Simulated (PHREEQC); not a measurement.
Part of a PHREEQC output (ion-association model, phreeqc.dat) (species under 1e-09 mol/kgw left out):

```
Initial solution 1.

-----------------------------Solution composition------------------------------

	Elements           Molality       Moles

	Cd                1.000e-03   1.000e-03
	Cl                2.111e-02   2.111e-02
	Cu(2)             5.600e-05   5.600e-05

----------------------------Description of solution----------------------------

                                       pH  =   1.774      Charge balance
                                       pe  =   4.000
    Specific Conductance (µS/cm,  35°C)  = 9255
                        Density (g/cm³)  =   0.99454
                               Volume (L)  =   1.00638
                        Activity of water  =   0.999
                 Ionic strength (mol/kgw)  =   2.103e-02
                       Mass of water (kg)  =   1.000e+00
                 Total alkalinity (eq/kg)  =  -1.900e-02
                       Temperature (°C)  =  35.00
                  Electrical balance (eq)  =   1.483e-13
 Percent error, 100*(Cat-|An|)/(Cat+|An|)  =   0.00
                               Iterations  =  10
                                  Total H  = 1.110314e+02
                                  Total O  = 5.550622e+01

----------------------------Distribution of species----------------------------

                                               Log       Log       Log    mole V
   Species          Molality    Activity  Molality  Activity     Gamma  cm³/mol

   H+              1.900e-02   1.683e-02    -1.721    -1.774    -0.053      0.00
   H2O             5.551e+01   9.993e-01     1.744    -0.000     0.000     18.12
Cd            1.000e-03
   CdCl+           5.134e-04   4.446e-04    -3.290    -3.352    -0.062      8.35
   Cd+2            4.522e-04   2.543e-04    -3.345    -3.595    -0.250    -18.05
   CdCl2           3.387e-05   3.404e-05    -4.470    -4.468     0.002     23.14
   CdCl3-          5.084e-07   4.403e-07    -6.294    -6.356    -0.062     63.19
Cl            2.111e-02
   Cl-             2.053e-02   1.772e-02    -1.688    -1.751    -0.064     18.37
   CdCl+           5.134e-04   4.446e-04    -3.290    -3.352    -0.062      8.35
   CdCl2           3.387e-05   3.404e-05    -4.470    -4.468     0.002     23.14
   CuCl+           2.752e-06   2.379e-06    -5.560    -5.624    -0.063     -1.50
   CdCl3-          5.084e-07   4.403e-07    -6.294    -6.356    -0.062     63.19
   CuCl2           2.502e-08   2.514e-08    -7.602    -7.600     0.002     41.14
Cu(2)         5.600e-05
   Cu+2            5.322e-05   3.105e-05    -4.274    -4.508    -0.234    -26.41
   CuCl+           2.752e-06   2.379e-06    -5.560    -5.624    -0.063     -1.50
   CuCl2           2.502e-08   2.514e-08    -7.602    -7.600     0.002     41.14

------------------------------Saturation indices-------------------------------

  Phase               SI** log IAP   log K(308 K,   1 atm)

  Cd(OH)2         -13.70     -0.05   13.65  Cd(OH)2
  H2(g)           -11.62    -14.74   -3.12  H2
  H2O(g)           -1.26     -0.00    1.26  H2O
  O2(g)           -56.82    -59.78   -2.96  O2

**For a gas, SI = log10(fugacity). Fugacity = pressure * phi / 1 atm.
  For ideal gases, phi = 1.
```

**Question.** What share of the Cu does its main species hold, and what mean charge does dissolved Cu carry?

**Answer.** Cu+2 holds 95 % of the Cu; over all its species the charge per Cu is 1.95.

No solid was allowed to form. Rows of some solids may be left out of the saturation table. The pe isn't typed and stays at its default of 4, so the indices of metals, sulfur and redox gases mean little. Solids whose constants lack an enthalpy keep their 25 °C log K in the table.
